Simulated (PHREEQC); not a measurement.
Synthetic water in mmol/kgw, 65 °C, pH 1.88, pe 10.6:

```csv
constituent,mmol/kgw
Na,107
K,0.853
Ca,3.17
Mg,0.394
Cl,17.7
S(6),60.4
Cu(2),0.0183
Ba,0.02
```

Valence states are taken as typed.

The numbers come from PHREEQC with the ion-association model, phreeqc.dat.

No solid was allowed to form.

Q: Order these Ca species by the share of Ca that they hold, largest first: CaSO4, Ca+2, CaHSO4+.

A: Ca+2 (61 %), CaSO4 (31 %), CaHSO4+ (7.8 %)

The pH is 1.88 and the ionic strength 0.136 mol/kgw. The solution is supersaturated, for example in Barite, so a real one may precipitate; this is no full list. Constants without temperature data keep their 25 °C values here.
